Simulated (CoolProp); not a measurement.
The fluid at 298.15 K and 10.9 MPa is throttled through a valve to 2.51 MPa with no heat exchange. The same conditions are run with several fluids, on thermodynamics alone (safety and materials aside).

Values from CoolProp's reference Helmholtz-energy equation of state of each fluid (hydrogen chloride: Thol 2018; R1234ze(Z): Akasaka 2019; R134a: Tillner-Roth 1994; octamethyltrisiloxane (MDM): Thol 2017; R114: Platzer 1990). The equations of Platzer and Polt are older, rougher fits.

Rank hydrogen chloride, R1234ze(Z), R134a, octamethyltrisiloxane (MDM), R114 by temperature change (K), highest first.

octamethyltrisiloxane (MDM) (+3.8), R114 (+2.5), R1234ze(Z) (+2.2), R134a (+0.9), hydrogen chloride (-26.2)

```tsv
fluid	final phase	final density (kg/m³)
hydrogen chloride	two-phase, vapour fraction 0.160	259
R1234ze(Z)	liquid	1230
R134a	liquid	1210
octamethyltrisiloxane (MDM)	liquid	815
R114	liquid	1460
```
